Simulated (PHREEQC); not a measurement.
Make-up at 25 °C: 1.3 mol/kgw MgSO4, 0.53 mol/kgw KCl and 0.1 mol/kgw LiCl. Closed to the air; pH follows from the charge balance.

All values are PHREEQC results (Pitzer model, pitzer.dat), not measurements.

Each row changes one thing in this solution. This is a speciation only: nothing precipitates in the calculation.

| case | MgOH+ (mol/kgw) | SI of Sylvite (KCl) | SI of Brucite (Mg(OH)2) |
|---|---|---|---|
| as made | 1.70e-6 | -1.85 | -5.11 |
| MgSO4 from 1.3 to 1.95 mol/kgw | 2.21e-6 | -1.77 | -5.21 |
| 0.1 mol/kgw Li2SO4 added | 1.79e-6 | -1.83 | [?] |
| KCl from 0.53 to 0.265 mol/kgw | 1.67e-6 | [?] | -5.09 |
| diluted 2-fold with water | 1.09e-6 | -2.48 | -5.00 |
| MgSO4 replaced by MgBr2 at the same molality | 1.22e-6 | [?] | -6.08 |

**Question.** Fill in the missing entries.

**Answer.** 
- 0.1 mol/kgw Li2SO4 added, SI of Brucite (Mg(OH)2): -5.08
- KCl from 0.53 to 0.265 mol/kgw, SI of Sylvite (KCl): -2.39
- MgSO4 replaced by MgBr2 at the same molality, SI of Sylvite (KCl): -1.66

Complexes and solids missing from the database can't appear.
